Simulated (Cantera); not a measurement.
A freely propagating, adiabatic, planar premixed flame of C₂H₄ : O₂ : N₂ = 1 : 3.06 : 12.6 (molar parts), equivalence ratio 0.98, unburnt at 523 K and 0.110 bar; mixture-averaged transport, grid criteria slope 0.08 and curve 0.16, no radiation.

Cantera simulation using GRI-Mech 3.0 (53 species, 325 reactions); the numbers are that mechanism's predictions, not measurements. GRI-Mech 3.0 was tuned for natural gas; its chemistry of ethylene as a main component is partial and can be far from experiment. Burning velocities carry a grid error of a few per cent, more on coarse grids.

What does this change do: inlet temperature 523 to 625 K?


```json
[
 {"quantity": "laminar burning velocity", "before": "221 cm/s", "after": "302 cm/s"},
 {"quantity": "thermal thickness", "before": "2.17 mm", "after": "2.15 mm"},
 {"quantity": "peak x(H₂O₂)", "before": "3.41e-5", "after": "4.16e-5"},
 {"quantity": "peak x(CH₃)", "before": "0.00104", "after": "0.00110"},
 {"quantity": "peak x(C₂H₂)", "before": "0.00227", "after": "0.00251"},
 {"quantity": "peak x(CH₂CO)", "before": "0.00246", "after": "0.00279"}
]
```
